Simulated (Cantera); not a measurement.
A closed system holds: 1 mol TiO2, 5.8 mol CH4, 13 mol N2, at 2248.15 K and 133 Pa.

Equilibrium computed with Cantera from the NASA thermochemical tables; the gas is ideal and each condensed phase is pure. Candidate condensed phases: C, C6H6, C7H8, C8H18, H2O, Ti, TiC, TiN, TiO, TiO2, Ti2O3, Ti3O5, Ti4O7; 139 gas species. TiC: taken at fixed stoichiometry. The numbers say what is thermodynamically allowed, not how fast it happens.

Base state: N2 0.452, H2 0.343, H 0.118, CO 0.0707, HCN 0.0138, HNC 0.00117, C2H2 (acetylene) 0.00114, CN 0.000185 (mole fractions); condensed: C(graphite) + TiC(s).

Question: What changes in the equilibrium state with this change: pressure from 133 Pa to 8800 Pa?

Answer: 
```csv
species,before,after
N2,0.452,0.476
H2,0.343,0.415
CO,0.0707,0.0746
H,0.118,0.0160
HCN,0.0138,0.0156
Ti,4.07e-5,6.17e-7
CN,0.000185,2.33e-5
C2H,1.54e-5,2.09e-6
C2H2 (acetylene),0.00114,0.00138
HNC,0.00117,0.00132
"C(graphite), mol",2.31,2.27
"TiC(s), mol",0.999,1.000
```
